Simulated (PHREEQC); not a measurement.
Part of a PHREEQC output (ion-association model, phreeqc.dat) (species under 1e-09 mol/kgw left out):

```
Initial solution 1.

-----------------------------Solution composition------------------------------

	Elements           Molality       Moles

	Cl                1.624e-01   1.624e-01
	Cu(2)             9.200e-03   9.200e-03
	Na                1.400e-02   1.400e-02

----------------------------Description of solution----------------------------

                                       pH  =   0.980      Charge balance
                                       pe  =   4.000
    Specific Conductance (µS/cm,  20°C)  = 42145
                        Density (g/cm³)  =   1.00227
                               Volume (L)  =   1.00452
                        Activity of water  =   0.995
                 Ionic strength (mol/kgw)  =   1.696e-01
                       Mass of water (kg)  =   1.000e+00
                 Total alkalinity (eq/kg)  =  -1.300e-01
                       Temperature (°C)  =  20.00
                  Electrical balance (eq)  =   6.448e-14
 Percent error, 100*(Cat-|An|)/(Cat+|An|)  =   0.00
                               Iterations  =   7
                                  Total H  = 1.111424e+02
                                  Total O  = 5.550622e+01

----------------------------Distribution of species----------------------------

                                               Log       Log       Log    mole V
   Species          Molality    Activity  Molality  Activity     Gamma  cm³/mol

   H+              1.300e-01   1.047e-01    -0.886    -0.980    -0.094      0.00
   H2O             5.551e+01   9.947e-01     1.744    -0.002     0.000     18.05
Cl            1.624e-01
   Cl-             1.614e-01   1.177e-01    -0.792    -0.929    -0.137     18.25
   CuCl+           9.584e-04   7.019e-04    -3.018    -3.154    -0.135      2.45
   CuCl2           4.040e-05   4.201e-05    -4.394    -4.377     0.017     24.79
   CuCl3-          2.189e-08   1.604e-08    -7.660    -7.795    -0.135     (0)
Cu(2)         9.200e-03
   Cu+2            8.201e-03   2.841e-03    -2.086    -2.546    -0.460    -25.80
   CuCl+           9.584e-04   7.019e-04    -3.018    -3.154    -0.135      2.45
   CuCl2           4.040e-05   4.201e-05    -4.394    -4.377     0.017     24.79
   CuCl3-          2.189e-08   1.604e-08    -7.660    -7.795    -0.135     (0)
Na            1.400e-02
   Na+             1.400e-02   1.061e-02    -1.854    -1.974    -0.120     -1.24

------------------------------Saturation indices-------------------------------

  Phase               SI** log IAP   log K(293 K,   1 atm)

  H2(g)           -10.00    -13.09   -3.09  H2
  H2O(g)           -1.64     -0.00    1.63  H2O
  Halite           -4.47     -2.90    1.57  NaCl
  O2(g)           -65.00    -67.85   -2.85  O2

**For a gas, SI = log10(fugacity). Fugacity = pressure * phi / 1 atm.
  For ideal gases, phi = 1.
```

What share of the Cu does its main species hold, and what mean charge does dissolved Cu carry?

Cu+2 holds 89 % of the Cu; over all its species the charge per Cu is 1.89.

No solid was allowed to form. Rows of some solids may be left out of the saturation table. The pe isn't typed and stays at its default of 4, so the indices of metals, sulfur and redox gases mean little.
